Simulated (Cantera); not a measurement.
Charge: 1 mol SiH₄, 0.17 mol CH₄, 160 mol H₂.

Cantera equilibrium calculation (NASA polynomials, part measured and part estimated; ideal gas, pure solids and liquids). Candidate condensed phases: C, C₆H₆, C₇H₈, C₈H₁₈, Si, SiC; 87 gas species. Mutual solubility and eutectic melting of coexisting phases are not modelled. Rates play no part.

Stable condensed phases, one row left out:

```
T in K \ P in Pa
            100    240    560   1300   3200   7500  18000  42000 100000
   2273       A      A      A      A      A      A      B      C      C
   2223       A      A      A      A      A      B      C      C      C
   2173       A      A      A      A      B      C      C      C      C
   2123       A      A      A      B      B      C      C      C      C
   2073       A      A      B      B      C      C      C      C      C
   2023       A      B      B      B      C      C      C      C      C
   1973       B      B      B      C      C      C      C      C      C
   1923       B      B      C      C      C      C      C      C      C
   1823       C      C      C      C      C      C      C      C      C
   1773       C      C      C      C      C      C      C      C      C
   1723       C      C      C      C      C      C      C      C      C
```

A: gas only; B: SiC; C: Si + SiC.

Q: Give the row for 1873 K.

A: 100: SiC; 240: Si + SiC; 560: Si + SiC; 1300: Si + SiC; 3200: Si + SiC; 7500: Si + SiC; 18000: Si + SiC; 42000: Si + SiC; 100000: Si + SiC.
